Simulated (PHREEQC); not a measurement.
Part of a PHREEQC output (ion-association model, wateq4f.dat) (species under 1e-09 mol/kgw left out):

```
Initial solution 1.

-----------------------------Solution composition------------------------------

	Elements           Molality       Moles

	Cl                4.000e-03   4.000e-03
	K                 2.700e-03   2.700e-03
	N(-3)             1.300e-03   1.300e-03
	Na                3.600e-02   3.600e-02
	S(6)              1.800e-02   1.800e-02

----------------------------Description of solution----------------------------

                                       pH  =   6.281      Charge balance
                                       pe  =   4.000
                        Activity of water  =   0.999
                 Ionic strength (mol/kgw)  =   5.495e-02
                       Mass of water (kg)  =   1.000e+00
                 Total alkalinity (eq/kg)  =   4.041e-16
                       Temperature (°C)  =  25.00
                  Electrical balance (eq)  =   1.524e-14
 Percent error, 100*(Cat-|An|)/(Cat+|An|)  =   0.00
                               Iterations  =   4
                                  Total H  = 1.110176e+02
                                  Total O  = 5.557822e+01

----------------------------Distribution of species----------------------------

                                               Log       Log       Log    mole V
   Species          Molality    Activity  Molality  Activity     Gamma  cm³/mol

   H+              6.157e-07   5.233e-07    -6.211    -6.281    -0.071      0.00
   OH-             2.374e-08   1.911e-08    -7.625    -7.719    -0.094     (0)
   H2O             5.551e+01   9.990e-01     1.744    -0.000     0.000     18.07
Cl            4.000e-03
   Cl-             4.000e-03   3.226e-03    -2.398    -2.491    -0.093     (0)
K             2.700e-03
   K+              2.569e-03   2.072e-03    -2.590    -2.684    -0.093     (0)
   KSO4-           1.309e-04   1.078e-04    -3.883    -3.967    -0.084     (0)
N(-3)         1.300e-03
   NH4+            1.186e-03   9.678e-04    -2.926    -3.014    -0.088     (0)
   NH4SO4-         1.126e-04   9.229e-05    -3.949    -4.035    -0.086     (0)
   NH3             1.054e-06   1.054e-06    -5.977    -5.977     0.000     (0)
Na            3.600e-02
   Na+             3.472e-02   2.840e-02    -1.459    -1.547    -0.087     (0)
   NaSO4-          1.280e-03   1.054e-03    -2.893    -2.977    -0.084     (0)
S(6)          1.800e-02
   SO4-2           1.648e-02   7.402e-03    -1.783    -2.131    -0.347     (0)
   NaSO4-          1.280e-03   1.054e-03    -2.893    -2.977    -0.084     (0)
   KSO4-           1.309e-04   1.078e-04    -3.883    -3.967    -0.084     (0)
   NH4SO4-         1.126e-04   9.229e-05    -3.949    -4.035    -0.086     (0)
   HSO4-           4.620e-07   3.766e-07    -6.335    -6.424    -0.089     (0)

------------------------------Saturation indices-------------------------------

  Phase               SI** log IAP   log K(298 K,   1 atm)

  H2(g)           -20.56    -23.71   -3.15  H2
  H2O(g)           -1.51     -0.00    1.51  H2O
  Halite           -5.62     -4.04    1.58  NaCl
  Mirabilite       -4.11     -5.23   -1.11  Na2SO4:10H2O
  NH3(g)           -7.75     -5.98    1.77  NH3
  O2(g)           -42.06    -44.96   -2.89  O2
  Thenardite       -5.05     -5.22   -0.18  Na2SO4

**For a gas, SI = log10(fugacity). Fugacity = pressure * phi / 1 atm.
  For ideal gases, phi = 1.
```

**Question.** What share of the Na does its main species hold, and what mean charge does dissolved Na carry?

**Answer.** Na+ holds 96 % of the Na; over all its species the charge per Na is 0.93.

This is a speciation only: nothing precipitates in the calculation. Rows of some solids may be left out of the saturation table. The pe isn't typed and stays at its default of 4, so the indices of metals, sulfur and redox gases mean little.
